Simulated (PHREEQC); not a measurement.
Solution (20 °C): 0.0035 mol/kgw CsI, 0.0041 mol/kgw HCl, 0.047 mol/kgw ZnBr2 and 0.056 mol/kgw Cs2SO4. Closed to the air; pH follows from the charge balance.

The numbers come from PHREEQC with the ion-association model, wateq4f.dat.

**Question.** The ionic strength comes out as 0.234 mol/kgw. What activity coefficients do H+, SO4-2, ZnBr+, Cl-, HSO4- get?

**Answer.** H+ 0.79, SO4-2 0.28, ZnBr+ 0.74, Cl- 0.70, HSO4- 0.72.

Precipitation was switched off in this run.
